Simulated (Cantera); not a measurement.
Standard-state values (1 bar) from the NASA 1993 polynomials, evaluated with Cantera. Values are per mole of reaction as written; species without (g) are pure solids or liquids, kept so even where they would boil at 1 bar.

BF3(g) + NH3(g) ⇌ B + NF3(g) + 3 H(g)

```csv
T (K),ΔH° (kJ),ΔS° (J/K),ΔG° (kJ),log10 K,condensed phases
300,1704.0,163.9,1654.8,-288.12,B(s)
875,1728.2,209.5,1544.9,-92.22,B(s)
1075,1735.4,216.9,1502.2,-72.99,B(s)
1275,1742.0,222.5,1458.2,-59.74,B(s)
1475,___,___,___,___,B(s)
1675,1753.5,230.4,1367.5,-42.65,B(s)
1875,___,___,___,___,B(s)
2075,___,___,___,___,B(s)
2275,1768.5,238.1,1226.8,-28.17,B(s)
2475,1823.4,261.5,1176.3,-24.83,B(l)
```

### Question
Some entries are withheld; supply them.

### Answer

- 1475, ΔH° (kJ): 1748.0
- 1475, ΔS° (J/K): 226.9
- 1475, ΔG° (kJ): 1413.3
- 1475, log10 K: -50.05
- 1875, ΔH° (kJ): 1758.8
- 1875, ΔS° (J/K): 233.4
- 1875, ΔG° (kJ): 1321.2
- 1875, log10 K: -36.80
- 2075, ΔH° (kJ): 1763.7
- 2075, ΔS° (J/K): 235.9
- 2075, ΔG° (kJ): 1274.2
- 2075, log10 K: -32.08
